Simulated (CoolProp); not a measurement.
The fluid at 400.17 K and 2.14 MPa flows at 18 m/s in a round tube of 20 mm bore and 0.25 µm roughness, fully developed (64/Re and Nu = 3.66 if laminar; Colebrook and Gnielinski if turbulent). The same conditions are run with several fluids, on thermodynamics alone (safety and materials aside).

Values from CoolProp's reference Helmholtz-energy equation of state of each fluid (R141b: Lemmon 2006; toluene: Lemmon 2006; p-xylene: Zhou 2012; benzene: Thol 2012; n-dodecane: Lemmon 2004).

```csv
fluid,Reynolds number,Darcy friction factor,pressure drop (Pa/m),heat-transfer coefficient (W/(m² K)),mass flow (kg/h)
R141b,2420000,0.0105,86100,21600,20500
toluene,1220000,0.0116,71700,22500,15600
p-xylene,1130000,0.0117,72700,21800,15600
benzene,1280000,0.0115,70900,23500,15500
n-dodecane,595000,0.0130,70500,18500,13700
```

Transport values come from each fluid's own correlations; those of R141b are estimates that may be off by 10 % or more.
